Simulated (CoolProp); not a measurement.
A single-stage vapour-compression cycle with the fluid: evaporating at 262.15 K (dew point), condensing at 323.15 K (bubble point), superheat 5 K, subcooling 5 K, compressor efficiency 0.65, no pressure losses. The same conditions are run with several fluids, on thermodynamics alone (safety and materials aside).

Model: reference Helmholtz-energy equation of state of each fluid (cis-2-butene: Lemmon 2005; R245ca: Zhou 2016; propylene: Lemmon 2013; R1234yf: Lemmon 2022; R143a: Lemmon and Jacobsen 2000; ammonia: Gao 2020), in CoolProp.

| fluid | cooling COP | pressure ratio | discharge temperature (K) | refrigerating effect (kJ/kg) | volumetric capacity (kJ/m³) |
|---|---|---|---|---|---|
| cis-2-butene | 2.30 | 8.01 | 363.0 | 311 | 448 |
| R245ca | 2.23 | 12.3 | 346.2 | 152 | 181 |
| propylene | 2.04 | 4.96 | 362.2 | 256 | 2210 |
| R1234yf | 1.94 | 6.09 | 338.9 | 98.2 | 1160 |
| R143a | 1.86 | 5.32 | 352.3 | 113 | 2100 |
| ammonia | 2.19 | 7.29 | 483.4 | 1050 | 2350 |
